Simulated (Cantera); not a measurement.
A perfectly stirred reactor is fed with C₂H₆ : O₂ : N₂ = 0.0099 : 0.0021 : 1 (molar parts), equivalence ratio 16, at 10.0 bar; it is held at 1200 K, and followed from long to short residence time.

Cantera simulation using GRI-Mech 3.0 (53 species, 325 reactions); the numbers are that mechanism's predictions, not measurements. GRI-Mech 3.0 stops at C3 and has no aromatics, soot or wall deposition, so with more carbon than oxygen in the feed, carbon stays in small species such as C2H2 where larger ones or solid carbon would form.

Question: Predict: x(C₂H₆) at τ = 0.470 s; x(O₂) at τ = 0.470 s; x(N₂O) at τ = 0.470 s; x(C₂H₆) at τ = 7.50 ms; x(O₂) at τ = 7.50 ms; x(N₂O) at τ = 7.50 ms; x(O) at τ = 7.50 ms.

Answer: 
```
Property                  Result
----------------------  --------
x(C₂H₆) at τ = 0.470 s  0.000398
x(O₂) at τ = 0.470 s     5.62e-5
x(N₂O) at τ = 0.470 s    2.82e-9
x(C₂H₆) at τ = 7.50 ms   0.00342
x(O₂) at τ = 7.50 ms    0.000719
x(N₂O) at τ = 7.50 ms    4.05e-9
x(O) at τ = 7.50 ms      9.14e-9
```
